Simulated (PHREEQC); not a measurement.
Solution (68 °C): 0.0042 mol NH4HS, 0.012 mol Li2CO3, 1.5 mol NaI and 0.0027 mol MnCl2 per kg of water. Closed to the air; pH follows from the charge balance.

Model: ion-association model, wateq4f.dat, run in PHREEQC.

Each row changes one thing in this solution. No solid was allowed to form.

```json
[
 {"case": "as made", "pH": "8.53", "NH3 (mol/kgw)": "0.00296", "NH4+ (mol/kgw)": "0.00125", "H2S (mol/kgw)": "1.75e-5"},
 {"case": "diluted 2-fold with water", "pH": "8.71", "NH3 (mol/kgw)": "0.00158", "NH4+ (mol/kgw)": "0.000522", "H2S (mol/kgw)": "7.50e-6"},
 {"case": "Li2CO3 replaced by LiBr at the same molality", "pH": "(withheld)", "NH3 (mol/kgw)": "0.000377", "NH4+ (mol/kgw)": "(withheld)", "H2S (mol/kgw)": "0.000386"},
 {"case": "MnCl2 left out", "pH": "(withheld)", "NH3 (mol/kgw)": "0.00301", "NH4+ (mol/kgw)": "0.00119", "H2S (mol/kgw)": "1.64e-5"}
]
```

**Question.** What belongs in the gaps?

**Answer.** 
- Li2CO3 replaced by LiBr at the same molality, pH: 7.14
- Li2CO3 replaced by LiBr at the same molality, NH4+ (mol/kgw): 0.00382
- MnCl2 left out, pH: 8.55

The ionic strength passes 0.7 mol/kgw, the rough limit of the ion-association models, in every such run. Some of these states are supersaturated (in Rhodochrosite, for instance). At this temperature some constants are extrapolated from 25 °C, and those without enthalpy data are left unchanged. The polysulfide entries of wateq4f.dat were taken out for this run.
